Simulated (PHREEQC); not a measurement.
0.19 g of hydrous ferric oxide (600 m²/g; 0.2 weak and 0.005 strong sites per Fe, Dzombak-Morel constants, diffuse double layer) in 1 kg of water with 0.3 mol/kgw of an inert sodium salt, at 25 °C; the pH is set by adding NaOH or the inert anion's acid. O2 is buffered at 0.21 atm. No CO2 enters from the air. Precipitation was switched off in this run.

Base run: PHREEQC, ion-association model, wateq4f.dat. Each further column changes one thing. The table gives surface potential ψ (mV).

| pH | base | background salt from 0.3 to 0.03 mol/kgw | oxide from 0.19 to 0.95 g/kgw | 0.001 mol/kgw NaAsO2 added |
|---|---|---|---|---|
| 3 | 126 | 181 | 125 | 102 |
| 3.5 | 125 | 177 | 125 | 89 |
| 4.5 | 118 | 156 | 118 | 60 |
| 5 | 110 | 141 | 110 | 46 |
| 6 | 83 | 103 | 83 | 20 |
| 6.5 | 65 | 81 | 65 | 12 |
| 7.5 | 26 | 32 | 26 | 3 |
| 8 | 5 | 6 | 5 | 1 |
| 9 | -38 | -46 | -38 | -6 |
| 9.5 | -57 | -71 | -57 | -17 |
| 10.5 | -91 | -115 | -91 | -66 |
| 11 | -105 | -133 | -105 | -92 |

The oxide is taken as insoluble; below pH 4 it would dissolve.
